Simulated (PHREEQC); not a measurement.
## Acid mine or pickling water: speciation

Model water analysis in mmol/kgw, 20 °C, pH 2.11: Na 76.2; K 8.48; Ca 11.8; Mg 0.822; Cl 8.41; S(6) 57.7; Ba 0.02.

Cl is adjusted to close the charge balance.
Valence states are taken as typed.

The numbers come from PHREEQC with the Pitzer model, pitzer.dat.

This is a speciation only: nothing precipitates in the calculation.

Q: Predict the ionic strength, specific conductance, osmotic coefficient.

A: ionic strength 0.181 mol/kgw; specific conductance 12200 µS/cm; osmotic coefficient 0.816.

Q: In which forms is S present?

A: SO4-2 83 %, HSO4- 17 % of the S.

Saturation is exceeded, for instance for Barite; the values hold only as long as no solid forms.
